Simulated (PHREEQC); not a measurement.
Dissolve 0.17 mol/kgw FeSO4, 3.8e-05 mol/kgw NiCl2 and 0.0008 mol/kgw H2SO4 at 25 °C. Closed to the air; pH follows from the charge balance.

Equilibrium calculation in PHREEQC: ion-association model, wateq4f.dat.

Task: Give the saturation index SI = log(IAP/K) of Morenosite (NiSO4:7H2O), Melanterite (FeSO4:7H2O), before anything precipitates. Which could form?

Result: Morenosite -4.62; Melanterite -1.10. All of them are undersaturated. (pH 3.50.)

A positive SI says that a solid can form, not how fast.
